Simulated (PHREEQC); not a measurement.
Part of a PHREEQC output (ion-association model, wateq4f.dat) (species under 1e-09 mol/kgw left out):

```
Initial solution 1.

-----------------------------Solution composition------------------------------

	Elements           Molality       Moles

	Ag                1.300e-03   1.300e-03
	F                 1.020e-02   1.020e-02
	Na                5.100e-03   5.100e-03
	S(6)              6.500e-04   6.500e-04

----------------------------Description of solution----------------------------

                                       pH  =   3.195      Charge balance
                                       pe  =   4.000
                        Activity of water  =   1.000
                 Ionic strength (mol/kgw)  =   7.649e-03
                       Mass of water (kg)  =   1.000e+00
                 Total alkalinity (eq/kg)  =  -5.100e-03
                       Temperature (°C)  =  15.00
                  Electrical balance (eq)  =   4.067e-15
 Percent error, 100*(Cat-|An|)/(Cat+|An|)  =   0.00
                               Iterations  =   7
                                  Total H  = 1.110175e+02
                                  Total O  = 5.550882e+01

----------------------------Distribution of species----------------------------

                                               Log       Log       Log    mole V
   Species          Molality    Activity  Molality  Activity     Gamma  cm³/mol

   H+              6.923e-04   6.389e-04    -3.160    -3.195    -0.035      0.00
   H2O             5.551e+01   9.997e-01     1.744    -0.000     0.000     18.03
Ag            1.300e-03
   Ag+             1.274e-03   1.164e-03    -2.895    -2.934    -0.039     (0)
   AgF             1.634e-05   1.637e-05    -4.787    -4.786     0.001     (0)
   AgSO4-          9.691e-06   8.855e-06    -5.014    -5.053    -0.039     (0)
F             1.020e-02
   F-              5.702e-03   5.202e-03    -2.244    -2.284    -0.040     (0)
   HF              4.171e-03   4.179e-03    -2.380    -2.379     0.001     (0)
   HF2-            8.353e-05   7.620e-05    -4.078    -4.118    -0.040     (0)
   H2F2            6.462e-05   6.473e-05    -4.190    -4.189     0.001     (0)
   AgF             1.634e-05   1.637e-05    -4.787    -4.786     0.001     (0)
   NaF             1.387e-05   1.390e-05    -4.858    -4.857     0.001     (0)
Na            5.100e-03
   Na+             5.076e-03   4.642e-03    -2.294    -2.333    -0.039     (0)
   NaF             1.387e-05   1.390e-05    -4.858    -4.857     0.001     (0)
   NaSO4-          1.012e-05   9.276e-06    -4.995    -5.033    -0.038     (0)
S(6)          6.500e-04
   SO4-2           6.067e-04   4.257e-04    -3.217    -3.371    -0.154     (0)
   HSO4-           2.347e-05   2.146e-05    -4.630    -4.668    -0.039     (0)
   NaSO4-          1.012e-05   9.276e-06    -4.995    -5.033    -0.038     (0)
   AgSO4-          9.691e-06   8.855e-06    -5.014    -5.053    -0.039     (0)

------------------------------Saturation indices-------------------------------

  Phase               SI** log IAP   log K(288 K,   1 atm)

  Ag2O            -12.32      0.52   12.85  Ag2O
  AgF:4H2O         -5.66     -5.22    0.44  AgF:4H2O
  AgMetal           7.22     -6.93  -14.15  Ag
  H2(g)           -14.39    -17.49   -3.11  H2
  H2O(g)           -1.78     -0.00    1.78  H2O
  Mirabilite       -6.44     -8.04   -1.60  Na2SO4:10H2O
  O2(g)           -57.92    -60.73   -2.81  O2
  Thenardite       -7.87     -8.04   -0.16  Na2SO4

**For a gas, SI = log10(fugacity). Fugacity = pressure * phi / 1 atm.
  For ideal gases, phi = 1.
```

**Question.** What share of the F does its main species hold, and what mean charge does dissolved F carry?

**Answer.** F- holds 56 % of the F; over all its species the charge per F is -0.57.

Precipitation was switched off in this run. Rows of some solids may be left out of the saturation table. The pe isn't typed and stays at its default of 4, so the indices of metals, sulfur and redox gases mean little. Solids whose constants lack an enthalpy keep their 25 °C log K in the table.
